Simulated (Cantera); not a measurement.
Feed: 1 mol SiHCl₃, 0.31 mol C₂H₄, a varied amount of H₂, held at 1.00 bar.

Points: T (K) = 998, 1098, 1198, 1298, 1398, 1498, 1598, 1698, 1798, 1898, 1998, 2098, 2198, 2298; n(H2) (mol) = 6.8, 8.3, 10, 12, 15, 18, 22, 27, 32, 39, 48, 58.

Cantera's Mixture.equilibrate('TP', solver="vcs", rtol=1e-11, max_steps=5000) on the NASA tables stopped like this:

```
ERROR: FAILURE its = 5001!

*******************************************************************************
CanteraError thrown by MultiPhase::equilibrate:
VCS solver failed. Return code: -1
*******************************************************************************
```

Q: What got this run through?

A: This is not unique; one that fits is The failure is numerical, not chemical. The same input converged with solver="gibbs", rtol=1e-10, max_steps=50000, and the result passed a check of the equilibrium conditions:
```
    998        6.8  SiC(b)
    998        8.3  SiC(b)
    998         10  SiC(b)
    998         12  SiC(b)
    998         15  SiC(b)
    998         18  SiC(b)
    998         22  SiC(b)
    998         27  SiC(b)
    998         32  SiC(b)
    998         39  SiC(b)
    998         48  SiC(b)
    998         58  SiC(b)
   1098        6.8  SiC(b)
   1098        8.3  SiC(b)
   1098         10  SiC(b)
   1098         12  SiC(b)
   1098         15  SiC(b)
   1098         18  SiC(b)
   1098         22  SiC(b)
   1098         27  SiC(b)
   1098         32  SiC(b)
   1098         39  SiC(b)
   1098         48  SiC(b)
   1098         58  SiC(b)
   1198        6.8  SiC(b)
   1198        8.3  SiC(b)
   1198         10  SiC(b)
   1198         12  SiC(b)
   1198         15  SiC(b)
   1198         18  SiC(b)
   1198         22  SiC(b)
   1198         27  SiC(b)
   1198         32  SiC(b)
   1198         39  SiC(b)
   1198         48  SiC(b)
   1198         58  SiC(b)
   1298        6.8  SiC(b)
   1298        8.3  SiC(b)
   1298         10  SiC(b)
   1298         12  SiC(b)
   1298         15  SiC(b)
   1298         18  SiC(b)
   1298         22  SiC(b)
   1298         27  SiC(b)
   1298         32  SiC(b)
   1298         39  SiC(b)
   1298         48  SiC(b)
   1298         58  SiC(b)
   1398        6.8  SiC(b)
   1398        8.3  SiC(b)
   1398         10  SiC(b)
   1398         12  SiC(b)
   1398         15  SiC(b)
   1398         18  SiC(b)
   1398         22  SiC(b)
   1398         27  SiC(b)
   1398         32  SiC(b)
   1398         39  SiC(b)
   1398         48  SiC(b)
   1398         58  Si(cr) + SiC(b)
   1498        6.8  SiC(b)
   1498        8.3  SiC(b)
   1498         10  SiC(b)
   1498         12  SiC(b)
   1498         15  SiC(b)
   1498         18  SiC(b)
   1498         22  SiC(b)
   1498         27  SiC(b)
   1498         32  SiC(b)
   1498         39  SiC(b)
   1498         48  SiC(b)
   1498         58  Si(cr) + SiC(b)
   1598        6.8  SiC(b)
   1598        8.3  SiC(b)
   1598         10  SiC(b)
   1598         12  SiC(b)
   1598         15  SiC(b)
   1598         18  SiC(b)
   1598         22  SiC(b)
   1598         27  SiC(b)
   1598         32  SiC(b)
   1598         39  SiC(b)
   1598         48  SiC(b)
   1598         58  Si(cr) + SiC(b)
   1698        6.8  SiC(b)
   1698        8.3  SiC(b)
   1698         10  SiC(b)
   1698         12  SiC(b)
   1698         15  SiC(b)
   1698         18  SiC(b)
   1698         22  SiC(b)
   1698         27  SiC(b)
   1698         32  SiC(b)
   1698         39  SiC(b)
   1698         48  SiC(b)
   1698         58  Si(L) + SiC(b)
   1798        6.8  SiC(b)
   1798        8.3  SiC(b)
   1798         10  SiC(b)
   1798         12  SiC(b)
   1798         15  SiC(b)
   1798         18  SiC(b)
   1798         22  SiC(b)
   1798         27  SiC(b)
   1798         32  SiC(b)
   1798         39  SiC(b)
   1798         48  Si(L) + SiC(b)
   1798         58  Si(L) + SiC(b)
   1898        6.8  SiC(b)
   1898        8.3  SiC(b)
   1898         10  SiC(b)
   1898         12  SiC(b)
   1898         15  SiC(b)
   1898         18  SiC(b)
   1898         22  SiC(b)
   1898         27  SiC(b)
   1898         32  SiC(b)
   1898         39  Si(L) + SiC(b)
   1898         48  Si(L) + SiC(b)
   1898         58  Si(L) + SiC(b)
   1998        6.8  SiC(b)
   1998        8.3  SiC(b)
   1998         10  SiC(b)
   1998         12  SiC(b)
   1998         15  SiC(b)
   1998         18  SiC(b)
   1998         22  SiC(b)
   1998         27  SiC(b)
   1998         32  SiC(b)
   1998         39  Si(L) + SiC(b)
   1998         48  Si(L) + SiC(b)
   1998         58  Si(L) + SiC(b)
   2098        6.8  SiC(b)
   2098        8.3  SiC(b)
   2098         10  SiC(b)
   2098         12  SiC(b)
   2098         15  SiC(b)
   2098         18  SiC(b)
   2098         22  SiC(b)
   2098         27  SiC(b)
   2098         32  Si(L) + SiC(b)
   2098         39  Si(L) + SiC(b)
   2098         48  Si(L) + SiC(b)
   2098         58  Si(L) + SiC(b)
   2198        6.8  SiC(b)
   2198        8.3  SiC(b)
   2198         10  SiC(b)
   2198         12  SiC(b)
   2198         15  SiC(b)
   2198         18  SiC(b)
   2198         22  SiC(b)
   2198         27  SiC(b)
   2198         32  Si(L) + SiC(b)
   2198         39  Si(L) + SiC(b)
   2198         48  Si(L) + SiC(b)
   2198         58  Si(L) + SiC(b)
   2298        6.8  SiC(b)
   2298        8.3  SiC(b)
   2298         10  SiC(b)
   2298         12  SiC(b)
   2298         15  SiC(b)
   2298         18  SiC(b)
   2298         22  SiC(b)
   2298         27  SiC(b)
   2298         32  SiC(b)
   2298         39  Si(L) + SiC(b)
   2298         48  Si(L) + SiC(b)
   2298         58  Si(L) + SiC(b)
```

The gas is ideal and each condensed phase is pure. Mutual solubility and eutectic melting of coexisting phases are not modelled. The tables' values for SiCl3 are old estimates.
